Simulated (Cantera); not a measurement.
An adiabatic, constant-volume homogeneous reactor starts with 2.38 % C₂H₄, 9.65 % O₂, 88.0 % N₂, equivalence ratio 0.74, at 950 K and 3750 Torr.

Detailed kinetics in Cantera: GRI-Mech 3.0 (53 species, 325 reactions). GRI-Mech 3.0 was tuned for natural gas; its chemistry of ethylene as a main component is partial and can be far from experiment. Below about 1000 K GRI-Mech 3.0 lacks low-temperature oxidation paths.

One state of this run: T (K) = 2058; P (bar) = 10.8; x C₂H₄ = <1e-12; x O₂ = 0.0235; x HO₂ = 8.58e-7; x NO₂ = 5.02e-6; x CH₄ = <1e-12; x OH = 0.000592. x: mole fraction; the columns are a selection and need not sum to one.

**Question.** Which value of t (s) does it belong to?
(A) 2.00
(B) 0.00410
(C) 0.000521
(D) 2.36e-5

**Answer.** A, 2.00
